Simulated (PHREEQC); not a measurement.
Part of a PHREEQC output (ion-association model, phreeqc.dat) (species under 1e-09 mol/kgw left out):

```
Initial solution 1.

-----------------------------Solution composition------------------------------

	Elements           Molality       Moles

	C(4)              1.600e-01   1.600e-01
	Na                3.200e-01   3.200e-01
	Si                1.100e-06   1.100e-06

----------------------------Description of solution----------------------------

                                       pH  =  11.306      Charge balance
                                       pe  =   4.000
    Specific Conductance (µS/cm,  25°C)  = 16730
                        Density (g/cm³)  =   1.01429
                               Volume (L)  =   1.00269
                        Activity of water  =   0.993
                 Ionic strength (mol/kgw)  =   3.074e-01
                       Mass of water (kg)  =   1.000e+00
                 Total alkalinity (eq/kg)  =   3.200e-01
                       Total CO2 (mol/kg)  =   1.600e-01
                       Temperature (°C)  =  25.00
                  Electrical balance (eq)  =   1.264e-11
 Percent error, 100*(Cat-|An|)/(Cat+|An|)  =   0.00
                               Iterations  =   9
                                  Total H  = 1.110185e+02
                                  Total O  = 5.598925e+01

----------------------------Distribution of species----------------------------

                                               Log       Log       Log    mole V
   Species          Molality    Activity  Molality  Activity     Gamma  cm³/mol

   OH-             3.028e-03   2.034e-03    -2.519    -2.692    -0.173     -3.28
   H2O             5.551e+01   9.932e-01     1.744    -0.003     0.000     18.07
C(4)          1.600e-01
   NaCO3-          8.470e-02   6.209e-02    -1.072    -1.207    -0.135      0.90
   CO3-2           7.227e-02   1.944e-02    -1.141    -1.711    -0.570     -3.15
   HCO3-           2.845e-03   2.049e-03    -2.546    -2.689    -0.143     25.88
   NaHCO3          1.841e-04   1.976e-04    -3.735    -3.704     0.031      1.80
   CO2             2.135e-08   2.292e-08    -7.671    -7.640     0.031     34.43
Na            3.200e-01
   Na+             2.351e-01   1.715e-01    -0.629    -0.766    -0.137     -0.81
   NaCO3-          8.470e-02   6.209e-02    -1.072    -1.207    -0.135      0.90
   NaHCO3          1.841e-04   1.976e-04    -3.735    -3.704     0.031      1.80
Si            1.100e-06
   H3SiO4-         1.041e-06   7.144e-07    -5.982    -6.146    -0.164     28.47
   H2SiO4-2        3.655e-08   9.833e-09    -7.437    -8.007    -0.570     (0)
   H4SiO4          2.231e-08   2.394e-08    -7.652    -7.621     0.031     52.08

------------------------------Saturation indices-------------------------------

  Phase               SI** log IAP   log K(298 K,   1 atm)

  Chalcedony       -4.06     -7.61   -3.55  SiO2
  CO2(g)           -6.17     -7.64   -1.47  CO2
  H2(g)           -30.66    -33.76   -3.10  H2
  H2O(g)           -1.51     -0.00    1.50  H2O
  O2(g)           -21.97    -24.86   -2.89  O2
  Quartz           -3.63     -7.61   -3.98  SiO2
  SiO2(a)          -4.90     -7.61   -2.71  SiO2

**For a gas, SI = log10(fugacity). Fugacity = pressure * phi / 1 atm.
  For ideal gases, phi = 1.
```

Problem. What share of the Si does its main species hold, and what mean charge does dissolved Si carry?

Solution. H3SiO4- holds 95 % of the Si; over all its species the charge per Si is -1.01.

This is a speciation only: nothing precipitates in the calculation. Rows of some solids may be left out of the saturation table. The pe isn't typed and stays at its default of 4, so the indices of metals, sulfur and redox gases mean little.
